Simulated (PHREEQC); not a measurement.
Part of a PHREEQC output (ion-association model, wateq4f.dat) (species under 1e-09 mol/kgw left out):

```
Initial solution 1.

-----------------------------Solution composition------------------------------

	Elements           Molality       Moles

	C(4)              4.400e-04   4.400e-04
	Tma               2.700e-02   2.700e-02

----------------------------Description of solution----------------------------

                                       pH  =  10.750      Charge balance
                                       pe  =   4.000
                        Activity of water  =   0.999
                 Ionic strength (mol/kgw)  =   2.738e-02
                       Mass of water (kg)  =   1.000e+00
                 Total alkalinity (eq/kg)  =   2.700e-02
                       Total CO2 (mol/kg)  =   4.400e-04
                       Temperature (°C)  =  91.00
                  Electrical balance (eq)  =  -3.469e-17
 Percent error, 100*(Cat-|An|)/(Cat+|An|)  =  -0.00
                               Iterations  =   9
                                  Total H  = 1.110387e+02
                                  Total O  = 5.553371e+01

----------------------------Distribution of species----------------------------

                                               Log       Log       Log    mole V
   Species          Molality    Activity  Molality  Activity     Gamma  cm³/mol

   OH-             2.618e-02   2.172e-02    -1.582    -1.663    -0.081     (0)
   H2O             5.551e+01   9.991e-01     1.744    -0.000     0.000     18.68
C(4)          4.400e-04
   CO3-2           3.841e-04   1.935e-04    -3.416    -3.713    -0.298     (0)
   HCO3-           5.590e-05   4.709e-05    -4.253    -4.327    -0.074     (0)
   CO2             2.008e-09   2.021e-09    -8.697    -8.694     0.003     (0)
O(0)          1.335e-09
Tma           2.700e-02
   Tma+            2.700e-02   2.250e-02    -1.569    -1.648    -0.079     (0)

------------------------------Saturation indices-------------------------------

  Phase               SI** log IAP   log K(364 K,   1 atm)

  CO2(g)           -6.75     -8.69   -1.95  CO2
  H2(g)           -29.50    -32.88   -3.38  H2
  H2O(g)           -0.11     -0.00    0.11  H2O
  O2(g)            -6.06     -9.17   -3.11  O2

**For a gas, SI = log10(fugacity). Fugacity = pressure * phi / 1 atm.
  For ideal gases, phi = 1.
```

**Question.** What share of the C does its main species hold, and what mean charge does dissolved C carry?

**Answer.** CO3-2 holds 87 % of the C; over all its species the charge per C is -1.87.

This is a speciation only: nothing precipitates in the calculation. Species that the database lacks are ignored. (CH3)4N+ isn't in the database: it is added as a free cation with an ion size of 4 Å. Constants without temperature data keep their 25 °C values here. Rows of some solids may be left out of the saturation table. The pe isn't typed and stays at its default of 4, so the indices of metals, sulfur and redox gases mean little. Solids whose constants lack an enthalpy keep their 25 °C log K in the table.
